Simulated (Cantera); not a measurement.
Cantera with NASA thermochemical tables; ideal gases at 1 bar, condensed phases pure. Values are per mole of reaction as written; species without (g) are pure solids or liquids, kept so even where they would boil at 1 bar. VO: taken at fixed stoichiometry.

4 NO(g) + 2 VO → 2 N₂O(g) + V₂O₄

| T (K) | ΔH° (kJ) | ΔS° (J/K) | ΔG° (kJ) | log10 K | condensed phases |
|---|---|---|---|---|---|
| 750 | -753.2 | -346.6 | -493.3 | 34.36 | VO(s), V₂O₄(s) |
| 950 | -750.3 | -343.1 | -424.3 | 23.33 | VO(s), V₂O₄(s) |
| 1150 | (withheld) | (withheld) | (withheld) | (withheld) | VO(s), V₂O₄(s) |
| 1350 | -745.1 | -338.5 | -288.1 | 11.15 | VO(s), V₂O₄(s) |
| 1550 | -743.0 | -337.0 | -220.6 | 7.43 | VO(s), V₂O₄(s) |
| 1750 | -741.3 | -336.0 | -153.3 | 4.57 | VO(s), V₂O₄(s) |
| 1950 | (withheld) | (withheld) | (withheld) | (withheld) | VO(s), V₂O₄(l) |
| 2150 | -722.4 | -319.2 | -36.1 | 0.88 | VO(l), V₂O₄(l) |
| 2350 | (withheld) | (withheld) | (withheld) | (withheld) | VO(l), V₂O₄(l) |
| 2550 | -697.0 | -308.4 | 89.3 | -1.83 | VO(l), V₂O₄(l) |

### Question
Complete the blanks.

### Answer

- 1150, ΔH° (kJ): -747.5
- 1150, ΔS° (J/K): -340.4
- 1150, ΔG° (kJ): -356.0
- 1150, log10 K: 16.17
- 1950, ΔH° (kJ): -623.4
- 1950, ΔS° (J/K): -271.2
- 1950, ΔG° (kJ): -94.5
- 1950, log10 K: 2.53
- 2350, ΔH° (kJ): -709.7
- 2350, ΔS° (J/K): -313.6
- 2350, ΔG° (kJ): 27.2
- 2350, log10 K: -0.60
